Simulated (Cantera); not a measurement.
Cantera run:

```python
import numpy as np
import cantera as ct

gas_names = """
    C CCL CCL2 CCL3 CCL4 CH CHCL CHCL3 CH2 CH2CL2 CH3 CH3CL CH4 C2 C2CL2 C2CL4 C2CL6 C2H C2HCL
    C2H2,acetylene C2H2,vinylidene C2H3,vinyl C2H4 C2H5 C2H6 C3 C3H3,propargyl C3H4,allene C3H4,propyne
    C3H4,cyclo- C3H5,allyl C3H6,propylene C3H6,cyclo- C3H7,n-propyl C3H7,i-propyl C3H8 C4 C4H2
    C4H4,1,3-cyclo- C4H6,butadiene C4H6,2-butyne C4H6,cyclo- C4H8,1-butene C4H8,cis2-buten
    C4H8,tr2-butene C4H8,isobutene C4H8,cyclo- C4H9,n-butyl C4H9,i-butyl C4H9,s-butyl C4H9,t-butyl
    C4H10,isobutane C4H10,n-butane C5 C5H6,1,3cyclo- C5H8,cyclo- C5H10,1-pentene C5H10,cyclo-
    C5H11,pentyl C5H11,t-pentyl C5H12,n-pentane C5H12,i-pentane CH3C(CH3)2CH3 C6H2 C6H5,phenyl C6H6
    C6H10,cyclo- C6H12,1-hexene C6H12,cyclo- C6H13,n-hexyl C7H7,benzyl C7H8 C7H14,1-heptene
    C7H15,n-heptyl C7H16,n-heptane C8H8,styrene C8H10,ethylbenz C8H16,1-octene C8H17,n-octyl
    C8H18,isooctane C8H18,n-octane C9H19,n-nonyl C10H8,naphthale C10H21,n-decyl C12H9,o-bipheny
    C12H10,bipheny CL CL2 H HCL H2 Si SiC SiC2 SiC4H12 SiCL SiCL2 SiCL3 SiCL4 SiH SiHCL3 SiH2 SiH2CL2
    SiH3 SiH3CL SiH4 Si2 Si2C Si3
""".split()
cond_names = """
    C(gr) C6H6(L) C7H8(L) C8H18(L),n-octa Si(cr) Si(L) SiC(b)
""".split()


def load(file, names, dense=False):
    # The tables refer to 1 bar. Condensed volumes are neglected.
    table = {s.name: s for s in ct.Species.list_from_file(file)}
    out = []
    for n in names:
        d = dict(table[n].input_data)
        d["thermo"] = dict(d["thermo"], **{"reference-pressure": 1e5})
        if dense:
            d["equation-of-state"] = {"model": "constant-volume", "density": "1e6 g/cm^3"}
        out.append(ct.Species.from_dict(d))
    return out


gas = ct.Solution(thermo="ideal-gas", species=load("nasa_gas.yaml", gas_names))
cond = {s.name: ct.Solution(thermo="fixed-stoichiometry", species=[s], name=s.name)
        for s in load("nasa_condensed.yaml", cond_names, dense=True)}
atoms = {
    'CH3SiCl3': {'C': 1, 'H': 3, 'Si': 1, 'CL': 3},
    'H2': {'H': 2},
}
top_T = {'C(gr)': 4500, 'SiC(b)': 3050}  # K; cautious upper limits of use, not melting points


def equilibrate(T, P, feed):
    n = {}
    for name, mol in feed.items():
        for a, k in atoms[name].items():
            n[a] = n.get(a, 0.0) + k * mol
    gas.TPX = T, P, n
    mass = sum(n.values()) * gas.mean_molecular_weight
    gas.equilibrate("TP")
    valid = [c for c in cond.values() if c.min_temp <= T <= top_T.get(c.name, c.max_temp)]
    mix = ct.Mixture([(gas, mass / gas.mean_molecular_weight)] + [(c, 0.0) for c in valid])
    mix.T, mix.P = T, P
    mix.equilibrate("TP", solver="vcs", rtol=1e-11, max_steps=5000)
    return mix


results = []
feed = {'CH3SiCl3': 1, 'H2': 2.6}  # mol
P = 1000  # Pa
for T in [1850, 1900, 1950, 2000, 2050, 2100, 2150, 2200, 2250]:
    mix = equilibrate(T, P, feed)
    results.append((T, P, feed, dict(zip(mix.species_names, mix.species_moles))))

top = {s: max(r[3][s] / sum(r[3][g] for g in gas_names) for r in results) for s in gas_names}
cols = sorted((s for s in top if top[s] > 0.0001), key=lambda s: -top[s])[:9]
seen = [c for c in cond_names if any(r[3].get(c, 0) > 1e-12 for r in results)]
print("log10 of partial pressures in bar; condensed amounts in mol")
print(f"{'T/K':>10s}" + "".join(f"{s[:9]:>10s}" for s in cols + seen))
for T, P, feed, n in results:
    ng = sum(n[g] for g in gas_names)
    print(f"{T:10.4g}" + "".join(f"{np.log10(max(n[s] / ng * P / 1e5, 1e-99)):10.3f}" for s in cols)
          + "".join(f"{n.get(c, 0):10.4g}" for c in seen))
```

Result:

```
log10 of partial pressures in bar; condensed amounts in mol
       T/K        H2       HCL     SiCL2         H        CL        Si      SiCL C2H2,acet     SiCL3     C(gr)    SiC(b)
      1850    -2.301    -2.341    -3.442    -4.419    -4.578    -6.712    -6.090    -5.883    -5.022    0.2078    0.7907
      1900    -2.299    -2.350    -3.398    -4.250    -4.423    -6.329    -5.837    -5.717    -5.076    0.2285    0.7693
      1950    -2.297    -2.359    -3.360    -4.089    -4.277    -5.967    -5.597    -5.560    -5.131    0.2493    0.7475
      2000    -2.296    -2.370    -3.326    -3.937    -4.139    -5.622    -5.371    -5.411    -5.187    0.2701    0.7253
      2050    -2.296    -2.382    -3.296    -3.792    -4.009    -5.295    -5.157    -5.270    -5.243    0.2911    0.7023
      2100    -2.297    -2.395    -3.271    -3.655    -3.886    -4.983    -4.956    -5.137    -5.302    0.3128    0.6778
      2150    -2.299    -2.410    -3.250    -3.524    -3.771    -4.686    -4.765    -5.012    -5.362    0.3364    0.6498
      2200    -2.303    -2.427    -3.234    -3.401    -3.663    -4.403    -4.586    -4.895    -5.425    0.3641    0.6151
      2250    -2.311    -2.447    -3.224    -3.285    -3.561    -4.132    -4.417    -4.786    -5.492    0.3999    0.5674
```

Method: chemical equilibrium by Gibbs-energy minimisation in Cantera with the NASA 1993 tables (ideal gas, pure condensed phases). The feed counts by its element totals alone. The tables' values for SiCl, SiCl3 are old estimates; treat these amounts as uncertain. Gases not in the tables: Si2H6 and higher silanes.
